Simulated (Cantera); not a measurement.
A perfectly stirred reactor is fed with CH3OH : O2 : N2 : H2O = 1 : 1.25 : 4.7 : 0.89 (molar parts), at 1.00 atm; it is adiabatic with a 400 K inlet, and is followed from long to short residence time, starting on the burning branch (τ in s: 0.13, 0.045, 0.015, 0.0052, 0.0018, 0.0006, 0.0002, 6.9e-05, 2.3e-05, 7.9e-06).

Cantera simulation using GRI-Mech 3.0 (53 species, 325 reactions); the numbers are that mechanism's predictions, not measurements. GRI-Mech 3.0 was tuned for natural gas; its chemistry of methanol as a main component is partial and can be far from experiment.

x: mole fraction; the columns are a selection and need not sum to one.

```csv
τ (s),T (K),x CH3OH,x O2,x H2O,x CH2CO,x H2O2
0.13,2024,1.33e-6,0.000344,0.308,(withheld),3.27e-8
0.045,2010,2.60e-6,0.000733,0.307,(withheld),6.20e-8
0.015,1986,5.23e-6,0.00152,0.304,(withheld),1.12e-7
0.0052,1951,1.06e-5,0.00284,0.300,(withheld),1.86e-7
0.0018,1902,2.27e-5,0.00481,0.296,(withheld),2.95e-7
0.00060,1842,5.53e-5,0.00764,0.290,(withheld),4.55e-7
0.00020,1770,0.000164,0.0124,0.286,(withheld),6.78e-7
6.9e-5,400,0.128,0.159,0.114,<1e-12,<1e-12
2.3e-5,400,0.128,0.159,0.114,<1e-12,<1e-12
7.9e-6,400,0.128,0.159,0.114,<1e-12,<1e-12
```

Q: Complete the blanks.

A: 
- 0.13, x CH2CO: 1.21e-9
- 0.045, x CH2CO: 1.77e-9
- 0.015, x CH2CO: 3.11e-9
- 0.0052, x CH2CO: 6.41e-9
- 0.0018, x CH2CO: 1.59e-8
- 0.00060, x CH2CO: 5.33e-8
- 0.00020, x CH2CO: 2.82e-7
